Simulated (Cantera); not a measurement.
A perfectly stirred reactor is fed with 5.00 % C₂H₄, 27.0 % O₂, 68.0 % N₂, at 7.01 atm; it is adiabatic with a 325 K inlet, and is followed from long to short residence time, starting on the burning branch (τ in s: 0.48, 0.18, 0.071, 0.027, 0.01, 0.0039, 0.0015, 0.00057, 0.00022, 8.4e-05, 3.2e-05).

Cantera simulation using GRI-Mech 3.0 (53 species, 325 reactions); the numbers are that mechanism's predictions, not measurements. GRI-Mech 3.0 was tuned for natural gas; its chemistry of ethylene as a main component is partial and can be far from experiment.

One state of this run: T (K) = 2078; x C₂H₄ = 4.04e-5; x O₂ = 0.120; x NO₂ = 3.35e-7; x CH₄ = 6.27e-7; x C₂H₆ = 1.10e-10; x CO = 0.00361. x: mole fraction; the columns are a selection and need not sum to one.

Problem. Which value of τ (s) does it belong to?
A. 0.00057
B. 0.00022
C. 0.0015
D. 0.48

Solution. A, 0.00057
